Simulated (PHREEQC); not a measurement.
PHREEQC input (ion-association model, phreeqc.dat):

```
SOLUTION 1
  temp 88
  units mol/kgw
  pH 7 charge
  F 0.026
  K 0.013
  P 0.092
END
```

Output (species under 1e-12 mol/kgw left out):

```
Initial solution 1.

-----------------------------Solution composition------------------------------

	Elements           Molality       Moles

	F                 2.600e-02   2.600e-02
	K                 1.300e-02   1.300e-02
	P                 9.200e-02   9.200e-02

----------------------------Description of solution----------------------------

                                       pH  =   1.946      Charge balance
                                       pe  =   4.000
    Specific Conductance (µS/cm,  88°C)  = 15627
                        Density (g/cm³)  =   0.97206
                               Volume (L)  =   1.03906
                        Activity of water  =   0.998
                 Ionic strength (mol/kgw)  =   2.608e-02
                       Mass of water (kg)  =   1.000e+00
                 Total alkalinity (eq/kg)  =  -1.050e-01
                       Temperature (°C)  =  88.00
                  Electrical balance (eq)  =   1.257e-12
 Percent error, 100*(Cat-|An|)/(Cat+|An|)  =   0.00
                               Iterations  =  11
                                  Total H  = 1.113014e+02
                                  Total O  = 5.587422e+01

----------------------------Distribution of species----------------------------

                                               Log       Log       Log    mole V
   Species          Molality    Activity  Molality  Activity     Gamma  cm³/mol

   H+              1.308e-02   1.132e-02    -1.883    -1.946    -0.063      0.00
   OH-             3.836e-11   3.199e-11   -10.416   -10.495    -0.079     -4.83
   H2O             5.551e+01   9.976e-01     1.744    -0.001     0.000     18.64
F             2.600e-02
   HF              2.538e-02   2.553e-02    -1.596    -1.593     0.003     14.00
   F-              5.135e-04   4.282e-04    -3.289    -3.368    -0.079     -2.94
   HF2-            5.436e-05   4.559e-05    -4.265    -4.341    -0.076     22.24
K             1.300e-02
   K+              1.300e-02   1.085e-02    -1.886    -1.965    -0.078     10.17
   KHPO4-          3.963e-09   3.354e-09    -8.402    -8.474    -0.073     35.21
P             9.200e-02
   H3PO4           6.648e-02   6.688e-02    -1.177    -1.175     0.003     49.20
   H2PO4-          2.552e-02   2.159e-02    -1.593    -1.666    -0.073     31.20
   HPO4-2          3.128e-07   1.585e-07    -6.505    -6.800    -0.295      2.63
   KHPO4-          3.963e-09   3.354e-09    -8.402    -8.474    -0.073     35.21

------------------------------Saturation indices-------------------------------

  Phase               SI** log IAP   log K(361 K,   1 atm)

  H2(g)           -12.15    -15.27   -3.12  H2
  H2O(g)           -0.20     -0.00    0.20  H2O
  O2(g)           -41.95    -45.06   -3.11  O2

**For a gas, SI = log10(fugacity). Fugacity = pressure * phi / 1 atm.
  For ideal gases, phi = 1.
```

Precipitation was switched off in this run. At this temperature some constants are extrapolated from 25 °C, and those without enthalpy data are left unchanged. Rows of some solids may be left out of the saturation table. The pe isn't typed and stays at its default of 4, so the indices of metals, sulfur and redox gases mean little. Solids whose constants lack an enthalpy keep their 25 °C log K in the table.
